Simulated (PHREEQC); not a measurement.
PHREEQC input (ion-association model, wateq4f.dat):

```
SOLUTION 1
  temp 25
  units mg/kgw
  pH 2.08
  pe 8.4
  Na 408
  K 13.9
  Ca 1030
  Mg 4.48
  Cl 428
  S(6) 6120 as SO4
  Ni 16.5
  Ba 1.54
  Cu(2) 6.08
END
```

Output (species under 1e-10 mol/kgw left out):

```
Initial solution 1.

-----------------------------Solution composition------------------------------

	Elements           Molality       Moles

	Ba                1.121e-05   1.121e-05
	Ca                2.570e-02   2.570e-02
	Cl                1.207e-02   1.207e-02
	Cu(2)             9.568e-05   9.568e-05
	K                 3.555e-04   3.555e-04
	Mg                1.843e-04   1.843e-04
	Na                1.775e-02   1.775e-02
	Ni                2.810e-04   2.810e-04
	S(6)              6.371e-02   6.371e-02

----------------------------Description of solution----------------------------

                                       pH  =   2.080
                                       pe  =   8.400
                        Activity of water  =   0.998
                 Ionic strength (mol/kgw)  =   1.273e-01
                       Mass of water (kg)  =   1.000e+00
                 Total alkalinity (eq/kg)  =  -2.431e-02
                       Temperature (°C)  =  25.00
                  Electrical balance (eq)  =  -4.453e-02
 Percent error, 100*(Cat-|An|)/(Cat+|An|)  = -28.81
                               Iterations  =   8
                                  Total H  = 1.110367e+02
                                  Total O  = 5.576105e+01

----------------------------Distribution of species----------------------------

                                               Log       Log       Log    mole V
   Species          Molality    Activity  Molality  Activity     Gamma  cm³/mol

   H+              1.020e-02   8.318e-03    -1.991    -2.080    -0.089      0.00
   H2O             5.551e+01   9.980e-01     1.744    -0.001     0.000     18.07
Ba            1.121e-05
   BaSO4           7.622e-06   7.849e-06    -5.118    -5.105     0.013     (0)
   Ba+2            3.591e-06   1.248e-06    -5.445    -5.904    -0.459     (0)
Ca            2.570e-02
   Ca+2            1.321e-02   4.820e-03    -1.879    -2.317    -0.438     (0)
   CaSO4           1.172e-02   1.207e-02    -1.931    -1.918     0.013     (0)
   CaHSO4+         7.657e-04   5.880e-04    -3.116    -3.231    -0.115     (0)
Cl            1.207e-02
   Cl-             1.207e-02   9.007e-03    -1.918    -2.045    -0.127     (0)
   NiCl+           1.566e-06   1.203e-06    -5.805    -5.920    -0.115     (0)
   CuCl+           5.938e-07   4.464e-07    -6.226    -6.350    -0.124     (0)
   NiCl2           3.820e-08   3.934e-08    -7.418    -7.405     0.013     (0)
   CuCl2           2.097e-09   2.159e-09    -8.678    -8.666     0.013     (0)
Cu(2)         9.568e-05
   Cu+2            4.927e-05   1.842e-05    -4.307    -4.735    -0.427     (0)
   CuSO4           4.581e-05   4.718e-05    -4.339    -4.326     0.013     (0)
   CuCl+           5.938e-07   4.464e-07    -6.226    -6.350    -0.124     (0)
   CuCl2           2.097e-09   2.159e-09    -8.678    -8.666     0.013     (0)
K             3.555e-04
   K+              3.276e-04   2.445e-04    -3.485    -3.612    -0.127     (0)
   KSO4-           2.786e-05   2.155e-05    -4.555    -4.666    -0.111     (0)
Mg            1.843e-04
   MgSO4           9.624e-05   9.910e-05    -4.017    -4.004     0.013     (0)
   Mg+2            8.804e-05   3.369e-05    -4.055    -4.472    -0.417     (0)
Na            1.775e-02
   Na+             1.670e-02   1.284e-02    -1.777    -1.892    -0.114     (0)
   NaSO4-          1.043e-03   8.073e-04    -2.982    -3.093    -0.111     (0)
Ni            2.810e-04
   Ni+2            1.529e-04   5.317e-05    -3.816    -4.274    -0.459     (0)
   NiSO4           1.263e-04   1.301e-04    -3.898    -3.886     0.013     (0)
   NiCl+           1.566e-06   1.203e-06    -5.805    -5.920    -0.115     (0)
   Ni(SO4)2-2      2.520e-07   8.766e-08    -6.599    -7.057    -0.459     (0)
   NiCl2           3.820e-08   3.934e-08    -7.418    -7.405     0.013     (0)
S(6)          6.371e-02
   SO4-2           3.653e-02   1.255e-02    -1.437    -1.901    -0.464     (0)
   HSO4-           1.335e-02   1.015e-02    -1.875    -1.994    -0.119     (0)
   CaSO4           1.172e-02   1.207e-02    -1.931    -1.918     0.013     (0)
   NaSO4-          1.043e-03   8.073e-04    -2.982    -3.093    -0.111     (0)
   CaHSO4+         7.657e-04   5.880e-04    -3.116    -3.231    -0.115     (0)
   NiSO4           1.263e-04   1.301e-04    -3.898    -3.886     0.013     (0)
   MgSO4           9.624e-05   9.910e-05    -4.017    -4.004     0.013     (0)
   CuSO4           4.581e-05   4.718e-05    -4.339    -4.326     0.013     (0)
   KSO4-           2.786e-05   2.155e-05    -4.555    -4.666    -0.111     (0)
   BaSO4           7.622e-06   7.849e-06    -5.118    -5.105     0.013     (0)
   Ni(SO4)2-2      2.520e-07   8.766e-08    -6.599    -7.057    -0.459     (0)

------------------------------Saturation indices-------------------------------

  Phase               SI** log IAP   log K(298 K,   1 atm)

  Antlerite       -16.08     -7.79    8.29  Cu3(OH)4SO4
  Atacamite       -12.62     -5.28    7.34  Cu2(OH)3Cl
  Barite            2.17     -7.81   -9.97  BaSO4
  Brochantite     -23.71     -8.37   15.34  Cu4(OH)6SO4
  Brucite         -17.15     -0.31   16.84  Mg(OH)2
  Bunsenite       -12.57     -0.12   12.45  NiO
  Chalcanthite     -4.00     -6.64   -2.64  CuSO4:5H2O
  Cu(OH)2          -9.22     -0.58    8.64  Cu(OH)2
  CuOCuSO4        -18.74     -7.21   11.53  CuO:CuSO4
  CuSO4            -9.65     -6.64    3.01  CuSO4
  Epsomite         -4.24     -6.38   -2.14  MgSO4:7H2O
  Gypsum            0.36     -4.22   -4.58  CaSO4:2H2O
  H2(g)           -20.96    -24.11   -3.15  H2
  H2O(g)           -1.51     -0.00    1.51  H2O
  Halite           -5.52     -3.94    1.58  NaCl
  Langite         -25.16     -8.37   16.79  Cu4(OH)6SO4:H2O
  Melanothallite  -12.56     -8.83    3.73  CuCl2
  Mirabilite       -4.58     -5.69   -1.11  Na2SO4:10H2O
  Morenosite       -3.82     -6.18   -2.36  NiSO4:7H2O
  Ni(OH)2         -10.92     -0.12   10.80  Ni(OH)2
  Ni4(OH)6SO4     -38.52     -6.52   32.00  Ni4(OH)6SO4
  O2(g)           -41.27    -44.16   -2.89  O2
  Portlandite     -20.96      1.84   22.80  Ca(OH)2
  Retgersite       -4.14     -6.18   -2.04  NiSO4:6H2O
  Tenorite         -8.20     -0.58    7.62  CuO
  Thenardite       -5.51     -5.68   -0.18  Na2SO4

**For a gas, SI = log10(fugacity). Fugacity = pressure * phi / 1 atm.
  For ideal gases, phi = 1.
```

Precipitation was switched off in this run. Examples of supersaturated solids here: Barite, Gypsum. Others may be too. Rows of some solids may be left out of the saturation table.
